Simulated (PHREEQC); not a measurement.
PHREEQC input (ion-association model, phreeqc.dat):

```
SOLUTION 1
  temp 80
  units mmol/kgw
  pH 7 charge
  S(6) 12
  Cu(2) 12
END
```

Output (species under 1e-12 mol/kgw left out):

```
Initial solution 1.

-----------------------------Solution composition------------------------------

	Elements           Molality       Moles

	Cu(2)             1.200e-02   1.200e-02
	S(6)              1.200e-02   1.200e-02

----------------------------Description of solution----------------------------

                                       pH  =   4.341      Charge balance
                                       pe  =   4.000
    Specific Conductance (µS/cm,  80°C)  = 4143
                        Density (g/cm³)  =   0.97367
                               Volume (L)  =   1.02902
                        Activity of water  =   1.000
                 Ionic strength (mol/kgw)  =   3.123e-02
                       Mass of water (kg)  =   1.000e+00
                 Total alkalinity (eq/kg)  =  -1.453e-15
                       Temperature (°C)  =  80.00
                  Electrical balance (eq)  =   7.489e-14
 Percent error, 100*(Cat-|An|)/(Cat+|An|)  =   0.00
                               Iterations  =   7
                                  Total H  = 1.110127e+02
                                  Total O  = 5.555435e+01

----------------------------Distribution of species----------------------------

                                               Log       Log       Log    mole V
   Species          Molality    Activity  Molality  Activity     Gamma  cm³/mol

   H+              5.304e-05   4.560e-05    -4.275    -4.341    -0.066      0.00
   OH-             6.849e-09   5.651e-09    -8.164    -8.248    -0.083     -4.39
   H2O             5.551e+01   9.997e-01     1.744    -0.000     0.000     18.54
Cu(2)         1.200e-02
   Cu+2            7.731e-03   3.900e-03    -2.112    -2.409    -0.297    -27.69
   CuSO4           4.133e-03   4.163e-03    -2.384    -2.381     0.003     16.92
   Cu2(OH)2+2      6.743e-05   3.215e-05    -4.171    -4.493    -0.322     (0)
   CuOH+           1.031e-06   8.550e-07    -5.987    -6.068    -0.081     (0)
   Cu(OH)2         3.888e-08   3.916e-08    -7.410    -7.407     0.003     (0)
S(6)          1.200e-02
   SO4-2           7.784e-03   3.794e-03    -2.109    -2.421    -0.312     15.89
   CuSO4           4.133e-03   4.163e-03    -2.384    -2.381     0.003     16.92
   HSO4-           8.295e-05   6.892e-05    -4.081    -4.162    -0.080     41.49

------------------------------Saturation indices-------------------------------

  Phase               SI** log IAP   log K(353 K,   1 atm)

  H2(g)           -16.90    -20.03   -3.13  H2
  H2O(g)           -0.33     -0.00    0.33  H2O
  O2(g)           -34.22    -37.33   -3.11  O2

**For a gas, SI = log10(fugacity). Fugacity = pressure * phi / 1 atm.
  For ideal gases, phi = 1.
```

This is a speciation only: nothing precipitates in the calculation. Constants without temperature data keep their 25 °C values here. Rows of some solids may be left out of the saturation table. The pe isn't typed and stays at its default of 4, so the indices of metals, sulfur and redox gases mean little. Solids whose constants lack an enthalpy keep their 25 °C log K in the table.
